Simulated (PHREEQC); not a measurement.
Part of a PHREEQC output (ion-association model, wateq4f.dat) (species under 1e-09 mol/kgw left out):

```
Initial solution 1.

-----------------------------Solution composition------------------------------

	Elements           Molality       Moles

	F                 2.056e-01   2.056e-01
	N(-3)             7.854e-02   7.854e-02
	P                 3.600e-05   3.600e-05
	Si                2.700e-04   2.700e-04

----------------------------Description of solution----------------------------

                                       pH  =   2.949      Charge balance
                                       pe  =   4.000
                        Activity of water  =   0.996
                 Ionic strength (mol/kgw)  =   8.015e-02
                       Mass of water (kg)  =   1.000e+00
                 Total alkalinity (eq/kg)  =  -1.271e-01
                       Temperature (°C)  =  20.00
                  Electrical balance (eq)  =  -5.323e-17
 Percent error, 100*(Cat-|An|)/(Cat+|An|)  =  -0.00
                               Iterations  =  12
                                  Total H  = 1.114527e+02
                                  Total O  = 5.550636e+01

----------------------------Distribution of species----------------------------

                                               Log       Log       Log    mole V
   Species          Molality    Activity  Molality  Activity     Gamma  cm³/mol

   H+              1.345e-03   1.124e-03    -2.871    -2.949    -0.078      0.00
   H2O             5.551e+01   9.958e-01     1.744    -0.002     0.000     18.05
F             2.056e-01
   HF              7.340e-02   7.476e-02    -1.134    -1.126     0.008     (0)
   F-              6.220e-02   4.850e-02    -1.206    -1.314    -0.108     (0)
   HF2-            1.711e-02   1.334e-02    -1.767    -1.875    -0.108     (0)
   H2F2            1.709e-02   1.741e-02    -1.767    -1.759     0.008     (0)
   SiF6-2          2.700e-04   1.097e-04    -3.569    -3.960    -0.391     (0)
N(-3)         7.854e-02
   NH4+            7.854e-02   6.247e-02    -1.105    -1.204    -0.099     (0)
   NH3             2.211e-08   2.211e-08    -7.655    -7.655     0.000     (0)
P             3.600e-05
   H2PO4-          3.206e-05   2.574e-05    -4.494    -4.589    -0.095     (0)
   H3PO4           3.935e-06   4.008e-06    -5.405    -5.397     0.008     (0)
   HPO4-2          3.403e-09   1.382e-09    -8.468    -8.859    -0.391     (0)
Si            2.700e-04
   SiF6-2          2.700e-04   1.097e-04    -3.569    -3.960    -0.391     (0)

------------------------------Saturation indices-------------------------------

  Phase               SI** log IAP   log K(293 K,   1 atm)

  Chalcedony      -11.05    -14.66   -3.61  SiO2
  Cristobalite    -11.01    -14.66   -3.66  SiO2
  H2(g)           -13.90    -17.03   -3.13  H2
  H2O(g)           -1.64     -0.00    1.64  H2O
  NH3(g)           -9.53     -7.66    1.87  NH3
  O2(g)           -57.12    -59.97   -2.85  O2
  Quartz          -10.61    -14.66   -4.06  SiO2
  Silicagel       -11.59    -14.66   -3.07  SiO2
  SiO2(a)         -11.91    -14.66   -2.75  SiO2

**For a gas, SI = log10(fugacity). Fugacity = pressure * phi / 1 atm.
  For ideal gases, phi = 1.
```

Q: What share of the F does its main species hold, and what mean charge does dissolved F carry?

A: HF holds 36 % of the F; over all its species the charge per F is -0.39.

This is a speciation only: nothing precipitates in the calculation. wateq4f.dat counts part of the HF as a dimer, H2F2, which phreeqc.dat doesn't know; its constant is uncertain. H3PO4, which wateq4f.dat lacks, is added to it with the constant of phreeqc.dat. SiF6-2 is the database's only silicon fluoride. Rows of some solids may be left out of the saturation table. The pe isn't typed and stays at its default of 4, so the indices of metals, sulfur and redox gases mean little.
